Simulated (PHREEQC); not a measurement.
PHREEQC input (ion-association model, wateq4f.dat):

```
SOLUTION 1
  temp 25
  units mol/kgw
  pH 7 charge
  S(6) 0.097436
  Fe(2) 3.6e-05
  Ni 0.095
END
```

Output (species under 1e-10 mol/kgw left out):

```
Initial solution 1.

-----------------------------Solution composition------------------------------

	Elements           Molality       Moles

	Fe(2)             3.600e-05   3.600e-05
	Ni                9.500e-02   9.500e-02
	S(6)              9.744e-02   9.744e-02

----------------------------Description of solution----------------------------

                                       pH  =   2.827      Charge balance
                                       pe  =   4.000
                        Activity of water  =   0.997
                 Ionic strength (mol/kgw)  =   2.076e-01
                       Mass of water (kg)  =   1.000e+00
                 Total alkalinity (eq/kg)  =  -4.800e-03
                       Temperature (°C)  =  25.00
                  Electrical balance (eq)  =   5.998e-14
 Percent error, 100*(Cat-|An|)/(Cat+|An|)  =   0.00
                               Iterations  =  12
                                  Total H  = 1.110172e+02
                                  Total O  = 5.589596e+01

----------------------------Distribution of species----------------------------

                                               Log       Log       Log    mole V
   Species          Molality    Activity  Molality  Activity     Gamma  cm³/mol

   H+              1.871e-03   1.490e-03    -2.728    -2.827    -0.099      0.00
   H2O             5.551e+01   9.974e-01     1.744    -0.001     0.000     18.07
Fe(2)         3.600e-05
   Fe+2            1.981e-05   6.414e-06    -4.703    -5.193    -0.490     (0)
   FeSO4           1.597e-05   1.675e-05    -4.797    -4.776     0.021     (0)
   FeHSO4+         2.202e-07   1.640e-07    -6.657    -6.785    -0.128     (0)
Ni            9.500e-02
   Ni+2            5.155e-02   1.587e-02    -1.288    -1.799    -0.512     (0)
   NiSO4           4.334e-02   4.546e-02    -1.363    -1.342     0.021     (0)
   Ni(SO4)2-2      1.164e-04   3.585e-05    -3.934    -4.445    -0.512     (0)
   NiOH+           1.969e-09   1.467e-09    -8.706    -8.834    -0.128     (0)
S(6)          9.744e-02
   SO4-2           5.092e-02   1.469e-02    -1.293    -1.833    -0.540     (0)
   NiSO4           4.334e-02   4.546e-02    -1.363    -1.342     0.021     (0)
   HSO4-           2.929e-03   2.127e-03    -2.533    -2.672    -0.139     (0)
   Ni(SO4)2-2      1.164e-04   3.585e-05    -3.934    -4.445    -0.512     (0)
   FeSO4           1.597e-05   1.675e-05    -4.797    -4.776     0.021     (0)
   FeHSO4+         2.202e-07   1.640e-07    -6.657    -6.785    -0.128     (0)

------------------------------Saturation indices-------------------------------

  Phase               SI** log IAP   log K(298 K,   1 atm)

  Bunsenite        -8.60      3.85   12.45  NiO
  H2(g)           -13.65    -16.80   -3.15  H2
  H2O(g)           -1.51     -0.00    1.51  H2O
  Melanterite      -4.82     -7.03   -2.21  FeSO4:7H2O
  Morenosite       -1.28     -3.64   -2.36  NiSO4:7H2O
  Ni(OH)2          -6.95      3.85   10.80  Ni(OH)2
  Ni4(OH)6SO4     -24.08      7.92   32.00  Ni4(OH)6SO4
  O2(g)           -55.88    -58.77   -2.89  O2
  Retgersite       -1.60     -3.64   -2.04  NiSO4:6H2O

**For a gas, SI = log10(fugacity). Fugacity = pressure * phi / 1 atm.
  For ideal gases, phi = 1.
```

This is a speciation only: nothing precipitates in the calculation. Rows of some solids may be left out of the saturation table. The pe isn't typed and stays at its default of 4, so the indices of metals, sulfur and redox gases mean little.
